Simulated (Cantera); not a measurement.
An isothermal, constant-pressure homogeneous reactor starts with 2.34 % C2H4, 0.370 % O2, 97.3 % N2, at 1475 K and 180000 Pa.

Computed with Cantera and GRI-Mech 3.0 (53 species, 325 reactions). GRI-Mech 3.0 was tuned for natural gas; its chemistry of ethylene as a main component is partial and can be far from experiment. GRI-Mech 3.0 stops at C3 and has no aromatics, soot or wall deposition, so with more carbon than oxygen in the feed, carbon stays in small species such as C2H2 where larger ones or solid carbon would form.

x: mole fraction; the columns are a selection and need not sum to one.

```tsv
t (s)	x C2H4	x O2	x NO	x HCO	x HCN	x CO2	x N2O
0.00100	0.00748	0.000584	8.52e-8	3.90e-8	1.40e-6	0.000120	2.02e-9
0.00185	0.00487	0.000365	7.17e-8	1.13e-8	1.45e-6	0.000128	1.90e-9
0.00343	0.00288	0.000232	6.23e-8	3.28e-9	1.48e-6	0.000132	1.64e-9
0.00634	0.00155	0.000147	5.61e-8	1.02e-9	1.48e-6	0.000135	1.29e-9
0.0117	0.000793	9.16e-5	5.20e-8	3.57e-10	1.49e-6	0.000136	8.87e-10
0.0217	0.000435	5.35e-5	4.88e-8	1.47e-10	1.49e-6	0.000138	5.03e-10
0.0403	0.000302	2.77e-5	4.60e-8	7.03e-11	1.49e-6	0.000139	2.10e-10
0.0745	0.000267	1.16e-5	4.32e-8	3.97e-11	1.49e-6	0.000140	5.73e-11
0.138	0.000262	[?]	3.99e-8	2.80e-11	1.49e-6	0.000141	1.01e-11
0.255	0.000262	[?]	[?]	2.47e-11	1.49e-6	0.000142	1.12e-12
0.473	0.000262	7.45e-9	2.83e-8	2.44e-11	1.49e-6	0.000143	<1e-12
0.875	0.000263	5.42e-12	1.88e-8	2.45e-11	1.50e-6	0.000145	<1e-12
1.62	0.000265	<1e-12	8.93e-9	2.49e-11	1.50e-6	0.000147	<1e-12
3.00	0.000268	<1e-12	2.30e-9	2.55e-11	1.50e-6	0.000146	<1e-12
```

Task: Complete the blanks.

Result: 
- 0.138, x O2: 3.18e-6
- 0.255, x O2: 3.68e-7
- 0.255, x NO: 3.52e-8
